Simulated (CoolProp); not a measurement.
The fluid at 291.65 K and 0.952 MPa flows at 0.35 m/s in a round tube of 1 mm bore and 1.5 µm roughness, fully developed (64/Re and Nu = 3.66 if laminar; Colebrook and Gnielinski if turbulent). The same conditions are run with several fluids, on thermodynamics alone (safety and materials aside).

Values from CoolProp's reference Helmholtz-energy equation of state of each fluid (R410A: Lemmon 2003; dry air: Lemmon 2000; R13: Platzer 1990; CHF3 (R23): Penoncello 2003; normal hydrogen: Leachman 2009). The equations of Platzer and Polt are older, rougher fits. Blends and air are pseudo-pure fits.

Rank R410A, dry air, R13, CHF3 (R23), normal hydrogen by Reynolds number, highest first.

R13 (1120), R410A (907), CHF3 (R23) (713), dry air (219), normal hydrogen (31.4)

```
fluid            Darcy friction factor  pressure drop (Pa/m)  heat-transfer coefficient (W/(m² K))  mass flow (kg/h)
---------------  ---------------------  --------------------  ------------------------------------  ----------------
R410A                           0.0705                   145                                  51.0            0.0332
dry air                          0.293                   205                                  95.4            0.0113
R13                             0.0572                   160                                  45.6            0.0451
CHF3 (R23)                      0.0897                   165                                  53.1            0.0296
normal hydrogen                   2.04                  98.2                                   673          0.000779
```

Transport values come from each fluid's own correlations; those of R13 are estimates that may be off by 10 % or more.
